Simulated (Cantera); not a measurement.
A Cantera script and what it prints.

```python
import numpy as np
import cantera as ct

gas_names = """
    O2 F2
""".split()
cond_names = """
    Cu(cr) CuF2(L) CuO(s) Cu2O(s)
""".split()


# ... load() reads the species with a 1 bar reference pressure and builds the phases ...
species = {s.name: s for s in load("nasa_gas.yaml", gas_names) + load("nasa_condensed.yaml", cond_names)}
T = 1275
g = {n: (s.thermo.h(T) - T * s.thermo.s(T)) / (ct.gas_constant * T * np.log(10)) for n, s in species.items()}
valid = cond_names  # the entries whose range holds T


def stable(la, lb):
    # potentials (over RT ln 10) of the two non-metals from log10 p(O2) and log10 p(F2) in bar
    mu = {}
    mu["O"] = (g["O2"] + la) / 2
    mu["F"] = (g["F2"] + lb) / 2
    cost = {}
    for n in valid:
        c = species[n].composition
        cost[n] = (g[n] - sum(c.get(e, 0) * m for e, m in mu.items())) / c["Cu"]
    return min(cost, key=cost.get)


results = []
for lb in [0, -3.8, -7.5, -11.2, -15, -18.8, -22.5, -26.2, -30]:
    row = [stable(la, lb) for la in [-21, -19.5, -18, -16.5, -15, -13.5, -12, -10.5, -9, -7.5, -6, -4.5, -3, -1.5, 0]]
    results.append(row)
    print(f"{lb:6.1f}  " + " ".join(f"{valid.index(n):x}" for n in row))
print("key: " + ", ".join(f"{i:x} {n}" for i, n in enumerate(valid)))
```

It prints:

```
   0.0  1 1 1 1 1 1 1 1 1 1 1 1 1 1 1
  -3.8  1 1 1 1 1 1 1 1 1 1 1 1 1 1 1
  -7.5  1 1 1 1 1 1 1 1 1 1 1 1 1 1 1
 -11.2  1 1 1 1 1 1 1 1 1 1 1 1 1 1 1
 -15.0  0 0 0 0 0 0 0 0 0 0 3 3 3 3 2
 -18.8  0 0 0 0 0 0 0 0 0 0 3 3 3 3 2
 -22.5  0 0 0 0 0 0 0 0 0 0 3 3 3 3 2
 -26.2  0 0 0 0 0 0 0 0 0 0 3 3 3 3 2
 -30.0  0 0 0 0 0 0 0 0 0 0 3 3 3 3 2
key: 0 Cu(cr), 1 CuF2(L), 2 CuO(s), 3 Cu2O(s)
```

Source: NASA polynomial tables (part measured, part estimated), evaluated in Cantera.
